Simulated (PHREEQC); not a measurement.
PHREEQC input (ion-association model, phreeqc.dat):

```
SOLUTION 1
  temp 90
  units mol/kgw
  pH 7 charge
  S(6) 0.0073
  Cl 0.00011
  Li 0.00011
END
```

Output (species under 1e-12 mol/kgw left out):

```
Initial solution 1.

-----------------------------Solution composition------------------------------

	Elements           Molality       Moles

	Cl                1.100e-04   1.100e-04
	Li                1.100e-04   1.100e-04
	S(6)              7.300e-03   7.300e-03

----------------------------Description of solution----------------------------

                                       pH  =   2.087      Charge balance
                                       pe  =   4.000
    Specific Conductance (µS/cm,  90°C)  = 9729
                        Density (g/cm³)  =   0.96576
                               Volume (L)  =   1.03620
                        Activity of water  =   1.000
                 Ionic strength (mol/kgw)  =   1.102e-02
                       Mass of water (kg)  =   1.000e+00
                 Total alkalinity (eq/kg)  =  -1.460e-02
                       Temperature (°C)  =  90.00
                  Electrical balance (eq)  =   2.253e-15
 Percent error, 100*(Cat-|An|)/(Cat+|An|)  =   0.00
                               Iterations  =   9
                                  Total H  = 1.110270e+02
                                  Total O  = 5.553542e+01

----------------------------Distribution of species----------------------------

                                               Log       Log       Log    mole V
   Species          Molality    Activity  Molality  Activity     Gamma  cm³/mol

   H+              9.105e-03   8.180e-03    -2.041    -2.087    -0.046      0.00
   OH-             5.456e-11   4.812e-11   -10.263   -10.318    -0.055     -5.07
   H2O             5.551e+01   9.997e-01     1.744    -0.000     0.000     18.66
Cl            1.100e-04
   Cl-             1.100e-04   9.710e-05    -3.959    -4.013    -0.054     16.95
Li            1.100e-04
   Li+             1.095e-04   9.743e-05    -3.961    -4.011    -0.051     -2.72
   LiSO4-          5.347e-07   4.743e-07    -6.272    -6.324    -0.052     (0)
S(6)          7.300e-03
   HSO4-           5.495e-03   4.857e-03    -2.260    -2.314    -0.054     41.18
   SO4-2           1.804e-03   1.115e-03    -2.744    -2.953    -0.209     14.52
   LiSO4-          5.347e-07   4.743e-07    -6.272    -6.324    -0.052     (0)

------------------------------Saturation indices-------------------------------

  Phase               SI** log IAP   log K(363 K,   1 atm)

  H2(g)           -12.44    -15.56   -3.12  H2
  H2O(g)           -0.16     -0.00    0.16  H2O
  O2(g)           -40.93    -44.05   -3.11  O2

**For a gas, SI = log10(fugacity). Fugacity = pressure * phi / 1 atm.
  For ideal gases, phi = 1.
```

No solid was allowed to form. Complexes and solids missing from the database can't appear. Away from 25 °C the constants follow the database's enthalpies or fits; those with neither stay at their 25 °C values. Rows of some solids may be left out of the saturation table. The pe isn't typed and stays at its default of 4, so the indices of metals, sulfur and redox gases mean little. Solids whose constants lack an enthalpy keep their 25 °C log K in the table.
